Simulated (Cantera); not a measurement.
## Reactions in the system C-H-Mg-O

Standard-state values (1 bar) from the NASA 1993 polynomials, evaluated with Cantera. Values are per mole of reaction as written; species without (g) are pure solids or liquids, kept so even where they would boil at 1 bar.

2 Mg(OH)2 + O2(g) + 7 C2H4(g) ⇌ 4 C3H8(g) + 2 MgCO3

```csv
T (K),ΔH° (kJ),ΔS° (J/K),ΔG° (kJ),log10 K
700,-1166.6,-670.2,-697.5,52.04
725,-1166.3,-669.8,-680.7,49.04
750,-1166.0,-669.3,-664.0,46.24
775,-1165.5,-668.8,-647.2,43.62
800,-1165.0,-668.1,-630.5,41.17
825,-1164.4,-667.4,-613.8,38.86
850,-1163.8,-666.6,-597.2,36.70
```

C2H5OH(g) + 2 H(g) + MgO ⇌ 2 CH3OH(g) + Mg

| T (K) | ΔH° (kJ) | ΔS° (J/K) | ΔG° (kJ) | log10 K |
|---|---|---|---|---|
| 700 | -15.7 | -54.6 | 22.5 | -1.68 |
| 725 | -16.5 | -55.7 | 23.9 | -1.72 |
| 750 | -17.3 | -56.7 | 25.3 | -1.76 |
| 775 | -18.0 | -57.7 | 26.7 | -1.80 |
| 800 | -18.8 | -58.6 | 28.2 | -1.84 |
| 825 | -19.5 | -59.5 | 29.6 | -1.88 |
| 850 | -20.2 | -60.4 | 31.1 | -1.91 |
